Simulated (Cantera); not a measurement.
## Adiabatic ignition

An adiabatic, constant-volume homogeneous reactor starts with 5.31 % C₂H₄, 19.9 % O₂, 74.8 % N₂, equivalence ratio 0.80, at 1550 K and 750 Torr.

Computed with Cantera and GRI-Mech 3.0 (53 species, 325 reactions). GRI-Mech 3.0 was tuned for natural gas; its chemistry of ethylene as a main component is partial and can be far from experiment.

```tsv
t (s)	T (K)	P (bar)	x C₂H₄	x O₂	x HCN	x H₂O	x NO	x OH	x NO₂
6.00e-6	1550	1.000	0.0530	0.199	<1e-12	1.33e-7	<1e-12	5.35e-8	<1e-12
1.47e-5	1550	1.00	0.0529	0.199	<1e-12	1.81e-5	<1e-12	6.31e-6	<1e-12
3.59e-5	2615	1.81	<1e-12	0.0574	8.77e-11	0.0661	0.000128	0.0243	3.55e-8
8.77e-5	2863	1.95	<1e-12	0.0536	3.41e-10	0.0737	0.00177	0.0245	6.87e-7
0.000214	2928	1.98	<1e-12	0.0506	8.75e-10	0.0765	0.00695	0.0236	2.91e-6
0.000524	2921	1.97	<1e-12	0.0474	1.35e-9	0.0771	0.0145	0.0228	5.90e-6
0.00128	2916	1.97	<1e-12	0.0457	1.60e-9	0.0773	0.0186	0.0224	7.48e-6
0.00313	2916	1.97	<1e-12	0.0455	1.63e-9	0.0774	0.0190	0.0223	7.62e-6
0.00766	2916	1.97	<1e-12	0.0455	1.63e-9	0.0774	0.0190	0.0223	7.62e-6
0.0187	2916	1.97	<1e-12	0.0455	1.63e-9	0.0774	0.0190	0.0223	7.62e-6
0.0458	2916	1.97	<1e-12	0.0455	1.63e-9	0.0774	0.0190	0.0223	7.62e-6
0.112	2916	1.97	<1e-12	0.0455	1.63e-9	0.0774	0.0190	0.0223	7.62e-6
0.274	2916	1.97	<1e-12	0.0455	1.63e-9	0.0774	0.0190	0.0223	7.62e-6
0.669	2916	1.97	<1e-12	0.0455	1.63e-9	0.0774	0.0190	0.0223	7.62e-6
1.64	2916	1.97	<1e-12	0.0455	1.63e-9	0.0774	0.0190	0.0223	7.62e-6
4.00	2916	1.97	<1e-12	0.0455	1.63e-9	0.0774	0.0190	0.0223	7.62e-6
```
x: mole fraction; the columns are a selection and need not sum to one.

```yaml
time_of_steepest_temperature_rise: 28.3 µs
temperature at 4.00 s: 2916 K
equilibrium_temperature: 2916 K
x(C₂H₄) at 4.00 s: <1e-12 (gas-phase equilibrium <1e-12)
x(O₂) at 4.00 s: 0.0455 (gas-phase equilibrium 0.0455)
x(HCN) at 4.00 s: 1.63e-9 (gas-phase equilibrium 1.63e-9)
```
